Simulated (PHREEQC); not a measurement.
Part of a PHREEQC output (ion-association model, wateq4f.dat) (species under 1e-09 mol/kgw left out):

```
Initial solution 1.

-----------------------------Solution composition------------------------------

	Elements           Molality       Moles

	C(4)              6.000e-03   6.000e-03
	Li                1.200e-02   1.200e-02
	Na                1.200e-02   1.200e-02

----------------------------Description of solution----------------------------

                                       pH  =  12.009      Charge balance
                                       pe  =   4.000
                        Activity of water  =   0.999
                 Ionic strength (mol/kgw)  =   2.871e-02
                       Mass of water (kg)  =   1.000e+00
                 Total alkalinity (eq/kg)  =   2.400e-02
                       Total CO2 (mol/kg)  =   6.000e-03
                       Temperature (°C)  =  25.00
                  Electrical balance (eq)  =  -7.112e-17
 Percent error, 100*(Cat-|An|)/(Cat+|An|)  =  -0.00
                               Iterations  =   9
                                  Total H  = 1.110246e+02
                                  Total O  = 5.553629e+01

----------------------------Distribution of species----------------------------

                                               Log       Log       Log    mole V
   Species          Molality    Activity  Molality  Activity     Gamma  cm³/mol

   OH-             1.207e-02   1.022e-02    -1.918    -1.991    -0.072     (0)
   H2O             5.551e+01   9.993e-01     1.744    -0.000     0.000     18.07
C(4)          6.000e-03
   CO3-2           5.320e-03   2.885e-03    -2.274    -2.540    -0.266     (0)
   NaCO3-          6.090e-04   5.226e-04    -3.215    -3.282    -0.066     (0)
   HCO3-           7.018e-05   6.023e-05    -4.154    -4.220    -0.066     (0)
   NaHCO3          3.273e-07   3.295e-07    -6.485    -6.482     0.003     (0)
Li            1.200e-02
   Li+             1.200e-02   1.034e-02    -1.921    -1.986    -0.065     (0)
Na            1.200e-02
   Na+             1.139e-02   9.728e-03    -1.943    -2.012    -0.069     (0)
   NaCO3-          6.090e-04   5.226e-04    -3.215    -3.282    -0.066     (0)
   NaHCO3          3.273e-07   3.295e-07    -6.485    -6.482     0.003     (0)

------------------------------Saturation indices-------------------------------

  Phase               SI** log IAP   log K(298 K,   1 atm)

  CO2(g)           -8.41     -9.88   -1.47  CO2
  H2(g)           -32.02    -35.17   -3.15  H2
  H2O(g)           -1.51     -0.00    1.51  H2O
  Nahcolite        -5.68     -6.23   -0.55  NaHCO3
  Natron           -5.26     -6.57   -1.31  Na2CO3:10H2O
  O2(g)           -19.15    -22.04   -2.89  O2
  Thermonatrite    -6.69     -6.56    0.12  Na2CO3:H2O
  Trona           -12.00    -12.80   -0.80  NaHCO3:Na2CO3:2H2O

**For a gas, SI = log10(fugacity). Fugacity = pressure * phi / 1 atm.
  For ideal gases, phi = 1.
```

**Question.** What share of the C does its main species hold, and what mean charge does dissolved C carry?

**Answer.** CO3-2 holds 89 % of the C; over all its species the charge per C is -1.89.

This is a speciation only: nothing precipitates in the calculation. Species that the database lacks are ignored. Rows of some solids may be left out of the saturation table. The pe isn't typed and stays at its default of 4, so the indices of metals, sulfur and redox gases mean little.
